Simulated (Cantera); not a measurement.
# Stirred combustor or abatement burner

A perfectly stirred reactor is fed with C2H4 : O2 : N2 = 1 : 2.3 : 13 (molar parts), equivalence ratio 1.3, at 101000 Pa; it is adiabatic with a 775 K inlet, and is followed from long to short residence time, starting on the burning branch (τ in s: 0.024, 0.0091, 0.0035, 0.0013, 0.0005, 0.00019, 7.2e-05, 2.7e-05, 1e-05).

Detailed kinetics in Cantera: GRI-Mech 3.0 (53 species, 325 reactions). GRI-Mech 3.0 was tuned for natural gas; its chemistry of ethylene as a main component is partial and can be far from experiment.

```csv
τ (s),T (K),x C2H4,x O2,x CH2O,x CH2,x N2O,x HO2
0.024,2213,4.06e-6,0.000605,7.36e-7,6.52e-7,3.58e-8,1.57e-7
0.0091,2191,8.00e-6,0.00109,1.23e-6,1.18e-6,4.33e-8,2.80e-7
0.0035,2160,1.60e-5,0.00185,2.07e-6,2.11e-6,4.90e-8,4.68e-7
0.0013,2121,3.47e-5,0.00297,3.82e-6,3.95e-6,5.31e-8,7.56e-7
0.00050,2080,7.94e-5,0.00449,7.66e-6,7.76e-6,5.68e-8,1.19e-6
0.00019,2033,0.000204,0.00710,1.77e-5,1.68e-5,6.12e-8,2.15e-6
7.2e-5,1955,0.000651,0.0135,5.00e-5,3.96e-5,6.03e-8,6.14e-6
2.7e-5,775,0.0613,0.141,<1e-12,<1e-12,<1e-12,<1e-12
1.0e-5,775,0.0613,0.141,<1e-12,<1e-12,<1e-12,<1e-12
```
x: mole fraction; the columns are a selection and need not sum to one.
